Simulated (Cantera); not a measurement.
Standard-state values (1 bar) from the NASA 1993 polynomials, evaluated with Cantera. Values are per mole of reaction as written; species without (g) are pure solids or liquids, kept so even where they would boil at 1 bar.

2 CrN + 7 O(g) → Cr2O3 + 2 NO2(g)

```tsv
T (K)	ΔH° (kJ)	ΔS° (J/K)	ΔG° (kJ)	log10 K
300	-2576.4	-642.1	-2383.8	415.05
375	?	?	?	?
475	?	?	?	?
575	-2590.1	-675.2	-2201.9	200.02
675	-2593.5	-680.7	-2134.1	165.14
775	-2596.3	-684.6	-2065.8	139.23
875	-2598.8	-687.6	-1997.2	119.22
975	-2600.9	-689.9	-1928.3	103.30
1075	-2602.8	-691.8	-1859.2	90.34
1175	-2604.6	-693.3	-1789.9	79.57
1275	?	?	?	?
```

What belongs in the gaps?


- 375, ΔH° (kJ): -2580.8
- 375, ΔS° (J/K): -655.0
- 375, ΔG° (kJ): -2335.2
- 375, log10 K: 325.26
- 475, ΔH° (kJ): -2585.9
- 475, ΔS° (J/K): -667.1
- 475, ΔG° (kJ): -2269.0
- 475, log10 K: 249.51
- 1275, ΔH° (kJ): -2606.2
- 1275, ΔS° (J/K): -694.7
- 1275, ΔG° (kJ): -1720.5
- 1275, log10 K: 70.49
